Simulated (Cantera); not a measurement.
# Stirred combustor or abatement burner

A perfectly stirred reactor is fed with 3.64 % C2H6, 20.2 % O2, 76.1 % N2, equivalence ratio 0.63, at 3.06 atm; it is adiabatic with a 450 K inlet, and is followed from long to short residence time, starting on the burning branch (τ in s: 0.2, 0.068, 0.023, 0.0078, 0.0026, 0.00089, 0.0003, 0.0001, 3.5e-05, 1.2e-05, 4e-06).

Detailed kinetics in Cantera: GRI-Mech 3.0 (53 species, 325 reactions).

```
τ (s)    T (K)    x C2H6    x O2     x NO   x H2O2    x HCO   x CH2O
-------  -----  --------  ------  -------  -------  -------  -------
0.20      1867   3.26e-7  0.0735  6.59e-5  7.55e-8  2.00e-9  1.56e-7
0.068     1865   8.03e-7  0.0735  3.96e-5  9.86e-8  5.76e-9  3.46e-7
0.023     1861   1.84e-6  0.0736  2.93e-5  1.43e-7  1.70e-8  7.24e-7
0.0078    1853   4.00e-6  0.0737  2.38e-5  2.17e-7  5.21e-8  1.55e-6
0.0026    1838   8.66e-6  0.0742  1.85e-5  3.32e-7  1.68e-7  3.68e-6
0.00089   1812   1.88e-5  0.0751  1.33e-5  4.97e-7  5.37e-7  9.26e-6
0.00030   1765   4.49e-5  0.0774  8.85e-6  7.53e-7  1.74e-6  2.54e-5
0.00010   1660  0.000162  0.0846  3.57e-6  1.28e-6  5.77e-6  9.23e-5
3.5e-5     450    0.0364   0.202   <1e-12   <1e-12   <1e-12   <1e-12
1.2e-5     450    0.0364   0.202   <1e-12   <1e-12   <1e-12   <1e-12
4.0e-6     450    0.0364   0.202   <1e-12   <1e-12   <1e-12   <1e-12
```
x: mole fraction; the columns are a selection and need not sum to one.
